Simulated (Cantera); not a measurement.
Standard-state values (1 bar) from the NASA 1993 polynomials, evaluated with Cantera. Values are per mole of reaction as written; species without (g) are pure solids or liquids, kept so even where they would boil at 1 bar.

**Question.** Between 500 and 900 K, where is each reaction favourable under standard conditions?
- NO2(g) + 2 Cu2O ⇌ N(g) + 4 CuO
- O(g) + Cu ⇌ CuO

**Answer.** 
- NO2(g) + 2 Cu2O ⇌ N(g) + 4 CuO: ΔG° is 205 kJ at 500 K and 235 kJ at 900 K; it stays positive (K < 1). ΔH° is 174 kJ and ΔS° -67 J/K at 900 K.
- O(g) + Cu ⇌ CuO: ΔG° is -329 kJ at 500 K and -269 kJ at 900 K; it stays negative (K > 1). ΔH° is -404 kJ and ΔS° -150 J/K at 900 K.
